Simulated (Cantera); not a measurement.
**Dilute partial oxidation**

A perfectly stirred reactor is fed with C2H6 : O2 : N2 = 0.0022 : 0.015 : 1 (molar parts), equivalence ratio 0.51, at 340000 Pa; it is held at 1400 K, and followed from long to short residence time.

Cantera simulation using GRI-Mech 3.0 (53 species, 325 reactions); the numbers are that mechanism's predictions, not measurements.

| τ (s) | x C2H6 | x O2 | x HCN | x H2O | x H2 |
|---|---|---|---|---|---|
| 3.7 | 1.07e-7 | 0.00717 | 3.37e-10 | 0.00647 | 7.52e-7 |
| 1.9 | 1.68e-7 | 0.00717 | 5.23e-10 | 0.00647 | 1.15e-6 |
| 0.99 | 2.60e-7 | 0.00718 | 7.74e-10 | 0.00647 | 1.76e-6 |
| 0.51 | 4.01e-7 | 0.00719 | 1.10e-9 | 0.00646 | 2.74e-6 |
| 0.26 | 6.19e-7 | 0.00720 | 1.46e-9 | 0.00645 | 4.31e-6 |
| 0.13 | 9.57e-7 | 0.00722 | 1.83e-9 | 0.00644 | 6.90e-6 |
| 0.069 | 1.41e-6 | 0.00724 | 2.20e-9 | 0.00643 | 1.06e-5 |
| 0.035 | 2.13e-6 | 0.00729 | 2.82e-9 | 0.00641 | 1.70e-5 |
| 0.018 | 3.17e-6 | 0.00736 | 4.09e-9 | 0.00638 | 2.68e-5 |
| 0.0094 | 4.69e-6 | 0.00746 | 6.85e-9 | 0.00634 | 4.17e-5 |
| 0.0048 | 7.12e-6 | 0.00761 | 1.30e-8 | 0.00628 | 6.59e-5 |
x: mole fraction; the columns are a selection and need not sum to one.
